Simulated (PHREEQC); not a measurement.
Make-up at 25 °C: 1.9 mmol/kgw KOH, 0.55 mmol/kgw KCl, 2 mmol/kgw NaCl and 0.11 mmol/kgw H3PO4. It is in equilibrium with CO2 at log p = -2 (atm). Otherwise closed; pH follows from the charge balance.

Computed with PHREEQC (ion-association model, phreeqc.dat).

This is a speciation only: nothing precipitates in the calculation.

Q: Order these P species by the share of P that they hold, largest first: HPO4-2, KHPO4-, H2PO4-, NaHPO4-.

A: H2PO4- (55 %), HPO4-2 (45 %), KHPO4- (0.16 %), NaHPO4- (0.13 %)

The pH is 7.03 and the ionic strength 0.00450 mol/kgw.
